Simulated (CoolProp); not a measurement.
The fluid at 298.15 K and 7.21 MPa (liquid) is heated at constant pressure to 401.1 K. The same conditions are run with several fluids, on thermodynamics alone (safety and materials aside).

Model: reference Helmholtz-energy equation of state of each fluid (R507A: Lemmon 2003; R152A: Outcalt 1996; R410A: Lemmon 2003; isopentane: Lemmon 2006; R1234ze(Z): Akasaka 2019), in CoolProp. Blends and air are pseudo-pure fits.

**Question.** Rank R507A, R152A, R410A, isopentane, R1234ze(Z) by heat (kJ/kg), highest first.

**Answer.** isopentane (259), R410A (247), R152A (220), R507A (191), R1234ze(Z) (144)

```
fluid         final phase  final density (kg/m³)
----------  -------------  ---------------------
R507A       supercritical                    386
R152A       supercritical                    537
R410A       supercritical                    242
isopentane         liquid                    514
R1234ze(Z)         liquid                    940
```
